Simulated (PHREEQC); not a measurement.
PHREEQC input (Pitzer model, pitzer.dat):

```
SOLUTION 1
  temp 20
  units mol/kgw
  pH 7 charge
  Br 0.0038
  Na 0.0038
  Cl 0.6102
  Ca 0.3
  Mg 0.0051
SOLUTION 2
  temp 20
  units mol/kgw
  pH 7 charge
  Na 2.2
  Br 0.44
  K 0.44
END
SELECTED_OUTPUT 1
  -reset false
  -pH true
  -pe true
  -ionic_strength true
  -water true
  -totals Br Ca Cl K Mg Na
  -molalities H+ Na+ K+ Mg+2 Ca+2 Cl- Br- OH- MgOH+
  -saturation_indices Bischofite Brucite Carnallite Halite Portlandite Sylvite MgCl2_4H2O
PRINT
  -reset false
MIX 1
  1 1
  2 0
END
# ... the last block is repeated for the other 10 points of share of solution B
```

Selected output (columns that matter, 11 of 11 rows; share of solution B added in front):

```
share of solution B	pH	mu	Br	Ca	Cl	K	Mg	Na	si_Bischofite	si_Brucite	si_Carnallite	si_Halite	si_Portlandite	si_Sylvite
0	6.8353	0.9191	0.0038	0.3	0.6102	0	0.0051	0.0038	-8.4039	-6.5796	-1000	-4.5503	-10.597	-1000
0.1	13.021	1.0845	0.04742	0.27	0.54918	0.044	0.00459	0.22342	-9.2381	5.0749	-10.985	-2.8261	1.56	-2.8442
0.2	13.379	1.2565	0.09104	0.24	0.48816	0.088	0.00408	0.44304	-9.7679	5.3845	-11.257	-2.5862	2.0485	-2.5871
0.3	13.606	1.4291	0.13466	0.21	0.42714	0.132	0.00357	0.66266	-10.225	5.5195	-11.593	-2.4785	2.2744	-2.4653
0.4	13.779	1.6019	0.17828	0.18	0.36612	0.176	0.00306	0.88228	-10.663	5.5841	-11.97	-2.4314	2.3901	-2.4052
0.5	13.923	1.7749	0.2219	0.15	0.3051	0.22	0.00255	1.1019	-11.107	5.6057	-12.396	-2.4244	2.4411	-2.3859
0.6	14.048	1.9479	0.26552	0.12	0.24408	0.264	0.00204	1.3215	-11.585	5.5917	-12.889	-2.4522	2.4435	-2.4018
0.7	14.159	2.1209	0.30914	0.09	0.18306	0.308	0.00153	1.5411	-12.131	5.5383	-13.491	-2.5194	2.3985	-2.4576
0.8	14.261	2.2939	0.35276	0.06	0.12204	0.352	0.00102	1.7608	-12.819	5.4261	-14.294	-2.6457	2.2896	-2.5727
0.9	14.356	2.467	0.39638	0.03	0.06102	0.396	0.00051	1.9804	-13.872	5.1838	-15.593	-2.9027	2.0473	-2.8188
1	14.445	2.64	0.44	0	0	0.44	0	2.2	-1000	-1000	-1000	-1000	-1000	-1000
```

Along this series the solution becomes supersaturated in solids that the run did not let form, among them Brucite, Portlandite. Species that the database lacks are ignored. In brines, pH and single-ion activities rest on the MacInnes convention.
